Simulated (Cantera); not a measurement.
Input (Python, Cantera) and output of one run.

```python
import numpy as np
import cantera as ct

gas_names = """
    N2O NO O3 CO O2
""".split()
cond_names = """
    TiO(a) TiO(b) TiO(L) Ti(a) Ti(b) Ti(L) Ti4O7(s) Ti4O7(L) TiO2(ru) TiO2(L) TiC(s) TiC(L)
""".split()


# ... load() reads the species with a 1 bar reference pressure and builds the phases ...
species = {s.name: s for s in load("nasa_gas.yaml", gas_names) + load("nasa_condensed.yaml", cond_names)}
# Each term lists the table entries of one substance; the one whose range holds T is used.
reactions = {
    'TiO + N2O(g) = Ti + 2 NO(g)':
        [(-1, ['TiO(a)', 'TiO(b)', 'TiO(L)']), (-1, ['N2O']), (1, ['Ti(a)', 'Ti(b)', 'Ti(L)']), (2, ['NO'])],
    '7 O3(g) + 12 Ti = 3 Ti4O7':
        [(-7, ['O3']), (-12, ['Ti(a)', 'Ti(b)', 'Ti(L)']), (3, ['Ti4O7(s)', 'Ti4O7(L)'])],
    '2 CO(g) + 2 TiO2 = 2 TiC + 3 O2(g)':
        [(-2, ['CO']), (-2, ['TiO2(ru)', 'TiO2(L)']), (2, ['TiC(s)', 'TiC(L)']), (3, ['O2'])],
}


def pick(names, T):
    return next(species[n] for n in names if species[n].thermo.min_temp <= T <= species[n].thermo.max_temp)


results = []
for label, terms in reactions.items():
    print(label)
    print("     T/K   dH/kJ  dS/(J/K)   dG/kJ   log10 K")
    for T in [300, 648, 723, 798, 873, 948, 1023, 1098, 1173]:
        used = [(nu, pick(names, T)) for nu, names in terms]
        dH = sum(nu * s.thermo.h(T) for nu, s in used) / 1e6
        dS = sum(nu * s.thermo.s(T) for nu, s in used) / 1e3
        dG = dH - T * dS / 1e3
        logK = -dG * 1e6 / (ct.gas_constant * T * np.log(10))
        results.append((label, T, dH, dS, dG, logK, [s.name for _, s in used]))
        print(f"{T:8g} {dH:8.1f} {dS:8.1f} {dG:8.1f} {logK:8.2f}")
```

Output:

```
TiO + N2O(g) = Ti + 2 NO(g)
     T/K   dH/kJ  dS/(J/K)   dG/kJ   log10 K
     300    643.6    197.5    584.4  -101.75
     648    642.3    195.4    515.7   -41.57
     723    641.6    194.2    501.1   -36.20
     798    640.7    193.1    486.6   -31.85
     873    639.8    192.0    472.2   -28.25
     948    638.8    191.0    457.8   -25.22
    1023    637.8    189.9    443.5   -22.65
    1098    637.0    189.1    429.3   -20.42
    1173    640.0    191.7    415.1   -18.48
7 O3(g) + 12 Ti = 3 Ti4O7
     T/K   dH/kJ  dS/(J/K)   dG/kJ   log10 K
     300 -11206.3  -1445.1 -10772.7  1875.66
     648 -11170.7  -1369.7 -10283.1   828.89
     723 -11161.6  -1356.5 -10180.9   735.52
     798 -11152.7  -1344.7 -10079.6   659.76
     873 -11144.0  -1334.4  -9979.1   597.07
     948 -11135.7  -1325.2  -9879.4   544.34
    1023 -11128.0  -1317.4  -9780.3   499.37
    1098 -11122.9  -1312.6  -9681.7   460.57
    1173 -11165.3  -1349.3  -9582.6   426.71
2 CO(g) + 2 TiO2 = 2 TiC + 3 O2(g)
     T/K   dH/kJ  dS/(J/K)   dG/kJ   log10 K
     300   1742.3    167.9   1692.0  -294.60
     648   1738.5    159.1   1635.4  -131.83
     723   1737.8    158.1   1623.5  -117.29
     798   1737.2    157.3   1611.7  -105.49
     873   1736.5    156.4   1599.9   -95.73
     948   1735.8    155.7   1588.2   -87.51
    1023   1735.1    155.0   1576.6   -80.50
    1098   1734.4    154.3   1565.0   -74.45
    1173   1733.8    153.7   1553.4   -69.17
```

Cantera with NASA thermochemical tables; ideal gases at 1 bar, condensed phases pure. TiC, TiO: taken at fixed stoichiometry. Condensed species are held in their standard states even where they would react or evaporate.
